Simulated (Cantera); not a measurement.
## Reactions in the system Li-N-O

Source: NASA polynomial tables (part measured, part estimated), evaluated in Cantera. Values are per mole of reaction as written; species without (g) are pure solids or liquids, kept so even where they would boil at 1 bar.

N2O(g) + 3 Li2O ⇌ 6 Li(g) + 2 NO2(g)

| T (K) | ΔH° (kJ) | ΔS° (J/K) | ΔG° (kJ) | log10 K |
|---|---|---|---|---|
| 623 | 2727.4 | 955.9 | 2131.9 | -178.74 |
| 723 | 2721.5 | 947.1 | 2036.7 | -147.14 |
| 823 | 2714.8 | 938.5 | 1942.4 | -123.28 |
| 923 | 2707.5 | 930.1 | 1849.0 | -104.64 |
| 1023 | 2698.3 | 922.0 | 1755.2 | -89.62 |
| 1123 | 2689.5 | 913.7 | 1663.4 | -77.37 |
| 1223 | 2679.9 | 905.5 | 1572.4 | -67.16 |
